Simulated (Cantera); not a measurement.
Standard-state values (1 bar) from the NASA 1993 polynomials, evaluated with Cantera. Values are per mole of reaction as written; species without (g) are pure solids or liquids, kept so even where they would boil at 1 bar.

Problem. Between 400 and 1000 K, where is each reaction favourable under standard conditions?
- TiCl2 + HCl(g) ⇌ TiCl3 + H(g)

Solution. 
- TiCl2 + HCl(g) ⇌ TiCl3 + H(g): ΔG° is 112 kJ at 400 K and 116 kJ at 1000 K; it stays positive (K < 1). ΔH° is 114 kJ and ΔS° -2 J/K at 1000 K.
